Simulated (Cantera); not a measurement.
# Stirred combustor or abatement burner

A perfectly stirred reactor is fed with C₂H₄ : O₂ : N₂ : CO₂ = 1 : 2.5 : 9.4 : 0.26 (molar parts), equivalence ratio 1.2, at 74000 Pa; it is adiabatic with a 625 K inlet, and is followed from long to short residence time, starting on the burning branch (τ in s: 0.072, 0.034, 0.016, 0.0072, 0.0034, 0.0016, 0.00073, 0.00034, 0.00016, 7.3e-05, 3.4e-05, 1.6e-05).

Cantera simulation using GRI-Mech 3.0 (53 species, 325 reactions); the numbers are that mechanism's predictions, not measurements. GRI-Mech 3.0 was tuned for natural gas; its chemistry of ethylene as a main component is partial and can be far from experiment.

```json
[
 {"τ (s)": "0.072", "T (K)": "2460", "x C₂H₄": "9.85e-7", "x O₂": "0.00348", "x CO₂": "0.0950", "x H₂O": "0.125", "x CH₂O": "2.04e-7", "x N₂O": "1.08e-7", "x H₂O₂": "4.18e-8"},
 {"τ (s)": "0.034", "T (K)": "2445", "x C₂H₄": "1.93e-6", "x O₂": "0.00407", "x CO₂": "0.0941", "x H₂O": "0.124", "x CH₂O": "3.80e-7", "x N₂O": "1.07e-7", "x H₂O₂": "4.44e-8"},
 {"τ (s)": "0.016", "T (K)": "2422", "x C₂H₄": "3.68e-6", "x O₂": "0.00504", "x CO₂": "0.0925", "x H₂O": "0.123", "x CH₂O": "6.65e-7", "x N₂O": "1.02e-7", "x H₂O₂": "4.81e-8"},
 {"τ (s)": "0.0072", "T (K)": "2383", "x C₂H₄": "7.04e-6", "x O₂": "0.00656", "x CO₂": "0.0900", "x H₂O": "0.120", "x CH₂O": "1.14e-6", "x N₂O": "9.01e-8", "x H₂O₂": "5.36e-8"},
 {"τ (s)": "0.0034", "T (K)": "2335", "x C₂H₄": "1.28e-5", "x O₂": "0.00837", "x CO₂": "0.0871", "x H₂O": "0.117", "x CH₂O": "1.85e-6", "x N₂O": "7.75e-8", "x H₂O₂": "6.13e-8"},
 {"τ (s)": "0.0016", "T (K)": "2279", "x C₂H₄": "2.38e-5", "x O₂": "0.0104", "x CO₂": "0.0840", "x H₂O": "0.114", "x CH₂O": "3.07e-6", "x N₂O": "6.75e-8", "x H₂O₂": "7.22e-8"},
 {"τ (s)": "0.00073", "T (K)": "2220", "x C₂H₄": "4.69e-5", "x O₂": "0.0125", "x CO₂": "0.0808", "x H₂O": "0.111", "x CH₂O": "5.51e-6", "x N₂O": "6.10e-8", "x H₂O₂": "8.71e-8"},
 {"τ (s)": "0.00034", "T (K)": "2167", "x C₂H₄": "9.54e-5", "x O₂": "0.0148", "x CO₂": "0.0777", "x H₂O": "0.108", "x CH₂O": "1.04e-5", "x N₂O": "5.76e-8", "x H₂O₂": "1.04e-7"},
 {"τ (s)": "0.00016", "T (K)": "2119", "x C₂H₄": "0.000205", "x O₂": "0.0176", "x CO₂": "0.0739", "x H₂O": "0.106", "x CH₂O": "2.09e-5", "x N₂O": "5.55e-8", "x H₂O₂": "1.26e-7"},
 {"τ (s)": "7.3e-5", "T (K)": "2059", "x C₂H₄": "0.000506", "x O₂": "0.0229", "x CO₂": "0.0672", "x H₂O": "0.104", "x CH₂O": "4.81e-5", "x N₂O": "5.31e-8", "x H₂O₂": "1.63e-7"},
 {"τ (s)": "3.4e-5", "T (K)": "1941", "x C₂H₄": "0.00171", "x O₂": "0.0367", "x CO₂": "0.0530", "x H₂O": "0.0998", "x CH₂O": "0.000139", "x N₂O": "4.35e-8", "x H₂O₂": "2.95e-7"},
 {"τ (s)": "1.6e-5", "T (K)": "625", "x C₂H₄": "0.0760", "x O₂": "0.190", "x CO₂": "0.0198", "x H₂O": "<1e-12", "x CH₂O": "<1e-12", "x N₂O": "<1e-12", "x H₂O₂": "<1e-12"}
]
```
x: mole fraction; the columns are a selection and need not sum to one.
